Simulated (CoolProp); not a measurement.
The fluid at 298.15 K and 7.45 MPa is throttled through a valve to 3.6 MPa with no heat exchange. The same conditions are run with several fluids, on thermodynamics alone (safety and materials aside).

The numbers come from the reference Helmholtz-energy equation of state of each fluid (the fluoroketone C6F12O (FK-5-1-12): McLinden 2015; octamethylcyclotetrasiloxane (D4): Thol 2015; acetone: Lemmon 2006; R1123: Akasaka 2020; R404A: Lemmon 2003) in CoolProp. Blends and air are pseudo-pure fits.

```tsv
fluid	temperature change (K)	final density (kg/m³)
the fluoroketone C6F12O (FK-5-1-12)	+1.1	1620
octamethylcyclotetrasiloxane (D4)	+1.6	[?]
acetone	+1.4	787
R1123	-1.1	[?]
R404A	-0.3	[?]
```

Some entries are withheld; supply them.


- octamethylcyclotetrasiloxane (D4), final density (kg/m³): 954
- R1123, final density (kg/m³): 1020
- R404A, final density (kg/m³): 1070
